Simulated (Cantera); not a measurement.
# Equilibrium for silicon etching in halogen gases: Si + HBr

A closed system holds: 1 mol Si, 2 mol HBr, at 0.100 bar.

These are equilibrium values from Cantera (NASA tables, ideal gas, pure condensed phases), not measurements of a reactor. Candidate condensed phases: Br₂, Si; 19 gas species. The tables' values for SiBr₃ are old estimates; treat these amounts as uncertain. The numbers say what is thermodynamically allowed, not how fast it happens.

| T (K) | x H₂ | x SiBr₄ | x HBr | x SiBr₂ | x SiHBr₃ | x SiBr₃ | n Si(s) |
|---|---|---|---|---|---|---|---|
| 550 | 0.663 | 0.326 | 7.12e-5 | 9.79e-10 | 0.0113 | 4.86e-8 | 0.496 |
| 600 | 0.662 | 0.325 | 0.000237 | 1.61e-8 | 0.0126 | 3.53e-7 | 0.495 |
| 650 | 0.661 | 0.324 | 0.000653 | 1.71e-7 | 0.0138 | 1.88e-6 | 0.495 |
| 700 | 0.660 | 0.323 | 0.00155 | 1.28e-6 | 0.0149 | 7.87e-6 | 0.495 |
| 750 | 0.659 | 0.322 | 0.00327 | 7.34e-6 | 0.0159 | 2.71e-5 | 0.495 |
| 800 | 0.657 | 0.320 | 0.00626 | 3.36e-5 | 0.0167 | 7.98e-5 | 0.496 |
| 850 | 0.653 | 0.318 | 0.0111 | 0.000128 | 0.0174 | 0.000206 | 0.497 |
| 900 | 0.648 | 0.314 | 0.0183 | 0.000418 | 0.0179 | 0.000476 | 0.499 |
| 950 | 0.641 | 0.310 | 0.0285 | 0.00120 | 0.0183 | 0.00100 | 0.502 |
| 1000 | 0.631 | 0.303 | 0.0423 | 0.00307 | 0.0184 | 0.00194 | 0.506 |
| 1050 | 0.617 | 0.293 | 0.0600 | 0.00712 | 0.0183 | 0.00350 | 0.509 |
| 1100 | 0.600 | 0.279 | 0.0816 | 0.0151 | 0.0179 | 0.00588 | 0.510 |
| 1150 | 0.578 | 0.259 | 0.107 | 0.0295 | 0.0170 | 0.00921 | 0.508 |
| 1200 | 0.552 | 0.231 | 0.134 | 0.0533 | 0.0156 | 0.0135 | 0.499 |
x: gas mole fraction; n: condensed amount in mol.

From 550 K to 1200 K the condensed part is Si(s). The main Si-bearing gas is SiBr₄ throughout.
